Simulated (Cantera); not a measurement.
Input (Python, Cantera) and output of one run.

```python
import numpy as np
import cantera as ct

gas_names = """
    F FO FO2 F2 F2O FS2F,fluorodisu H HF HOF HO2 HSO3F H2 H2F2 H2O H2O2 H2S H2SO4 H3F3 H4F4 H5F5 H6F6
    H7F7 O OH O2 O3 S SF SF2 SF3 SF4 SF5 SF6 SH SO SOF2 SO2 SO2F2 SO3 S2 S2F2,thiothiony S2O S8
""".split()
cond_names = """
    H2O(s) H2O(L) H2SO4(L) S(cr1) S(cr2) S(L)
""".split()


# ... load() reads the species with a 1 bar reference pressure and builds the phases ...
atoms = {
    'SF6': {'S': 1, 'F': 6},
    'H2': {'H': 2},
    'O2': {'O': 2},
}
top_T = {}  # K; cautious upper limits of use, not melting points


# ... equilibrate(T, P, feed) seeds the gas with the atoms and calls Mixture.equilibrate('TP', solver="vcs", rtol=1e-11, max_steps=5000) ...
results = []
feed = {'SF6': 1, 'H2': 0.079, 'O2': 0.034}  # mol
P = 11  # Pa
for T in [2175, 2225, 2275, 2325, 2375, 2425, 2475]:
    mix = equilibrate(T, P, feed)
    results.append((T, P, feed, dict(zip(mix.species_names, mix.species_moles))))
    x = sorted(zip(gas.X, gas.species_names), reverse=True)
    print(f"T = {T:g} K  P = {P:g} Pa  gas = {mix.phase_moles(0):.4g} mol")
    print("   x: " + "  ".join(f"{s} {v:.3e}" for v, s in x if v > 0.0001))
    print("   condensed (mol): " + ("  ".join(f"{mix.phase(i).name} {mix.phase_moles(i):.4g}"
          for i in range(1, mix.n_phases) if mix.phase_moles(i) > 1e-12) or "none"))
```

Result:

```
T = 2175 K  P = 11 Pa  gas = 6.881 mol
   x: F 8.457e-01  S 1.041e-01  HF 2.296e-02  S2 1.431e-02  SO 9.057e-03  SF 3.178e-03  O 3.468e-04  SO2 2.350e-04
   condensed (mol): none
T = 2225 K  P = 11 Pa  gas = 6.92 mol
   x: F 8.419e-01  S 1.135e-01  HF 2.282e-02  S2 9.883e-03  SO 8.818e-03  SF 2.221e-03  O 6.011e-04  SO2 1.985e-04
   condensed (mol): none
T = 2275 K  P = 11 Pa  gas = 6.95 mol
   x: F 8.390e-01  S 1.205e-01  HF 2.271e-02  SO 8.420e-03  S2 6.634e-03  SF 1.543e-03  O 1.019e-03  SO2 1.657e-04
   condensed (mol): none
T = 2325 K  P = 11 Pa  gas = 6.974 mol
   x: F 8.367e-01  S 1.256e-01  HF 2.262e-02  SO 7.804e-03  S2 4.391e-03  O 1.661e-03  SF 1.072e-03  SO2 1.330e-04
   condensed (mol): none
T = 2375 K  P = 11 Pa  gas = 6.993 mol
   x: F 8.347e-01  S 1.294e-01  HF 2.252e-02  SO 6.937e-03  S2 2.898e-03  O 2.563e-03  SF 7.490e-04
   condensed (mol): none
T = 2425 K  P = 11 Pa  gas = 7.01 mol
   x: F 8.330e-01  S 1.324e-01  HF 2.241e-02  SO 5.848e-03  O 3.687e-03  S2 1.922e-03  SF 5.279e-04  H 1.338e-04
   condensed (mol): none
T = 2475 K  P = 11 Pa  gas = 7.025 mol
   x: F 8.315e-01  S 1.347e-01  HF 2.225e-02  O 4.917e-03  SO 4.648e-03  S2 1.285e-03  SF 3.758e-04  H 2.409e-04
   condensed (mol): none
```

Equilibrium computed with Cantera from the NASA thermochemical tables; the gas is ideal and each condensed phase is pure.
